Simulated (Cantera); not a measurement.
Input (Python, Cantera):

```python
import numpy as np
import cantera as ct

gas = ct.Solution("gri30.yaml")
gas.TP = 300, 46000
flame = ct.CounterflowDiffusionFlame(gas, width=0.02)
flame.fuel_inlet.X, flame.fuel_inlet.T = {'C2H6': 1}, 425
flame.oxidizer_inlet.X, flame.oxidizer_inlet.T = {'O2': 0.19, 'N2': 0.81}, 350
flame.set_refine_criteria(ratio=3, slope=0.12, curve=0.24, prune=0.03)
show = ['OH', 'H', 'NO', 'CO', 'C2H2']

rows = []
print(f"{'mdot':>8s}{'a_max':>10s}{'a_mean':>10s}{'Tmax/K':>9s}" + "".join(f"{s:>11s}" for s in show) + "   (peak mole fractions)")
for i, mdot in enumerate([0.12, 0.16, 0.22, 0.3, 0.41, 0.57, 0.78, 1.1, 1.5, 2]):  # kg/m2/s on the oxidiser side
    flame.oxidizer_inlet.mdot, flame.fuel_inlet.mdot = mdot, 1.1 * mdot
    flame.solve(loglevel=0, auto=(i == 0))
    if flame.T.max() < max(425, 350) + 100:
        print(f"{mdot:8.3g}  no burning solution found from the previous one")
        break
    dT = np.abs(np.gradient(flame.T, flame.grid))
    rows.append([flame.strain_rate("max"), flame.strain_rate("mean"), flame.T.max(),
                 *(flame.X[gas.species_index(s)].max() for s in show), max(dT[0], dT[-1]) / dT.max()])
    print(f"{mdot:8.3g}{rows[-1][0]:10.1f}{rows[-1][1]:10.1f}{rows[-1][2]:9.1f}" + "".join(f"{x:11.3e}" for x in rows[-1][3:-1]))
```

Output:

```
    mdot     a_max    a_mean   Tmax/K         OH          H         NO         CO       C2H2   (peak mole fractions)
    0.12     193.0      30.1   1851.2  5.565e-03  5.790e-03  1.290e-04  5.298e-02  2.929e-02
    0.16     245.3      40.1   1833.1  5.372e-03  5.931e-03  1.146e-04  5.326e-02  2.748e-02
    0.22     322.4      55.1   1815.0  5.163e-03  6.054e-03  9.805e-05  5.388e-02  2.544e-02
     0.3     421.1      75.1   1792.1  4.852e-03  6.057e-03  7.963e-05  5.480e-02  2.296e-02
    0.41     552.1     102.7   1765.6  4.466e-03  5.937e-03  6.009e-05  5.633e-02  2.002e-02
    0.57     735.3     142.8   1731.1  3.942e-03  5.589e-03  3.919e-05  5.887e-02  1.632e-02
    0.78     957.4     195.3   1673.5  3.087e-03  4.667e-03  1.767e-05  6.226e-02  1.114e-02
     1.1  no burning solution found from the previous one
```

Model: GRI-Mech 3.0 (53 species, 325 reactions), integrated in Cantera. GRI-Mech 3.0 has no aromatics or soot, which form on the fuel side of real flames. The maximum strain rate includes the flame's own expansion and is several times the mean. A flux with no burning solution from the previous one only brackets extinction.
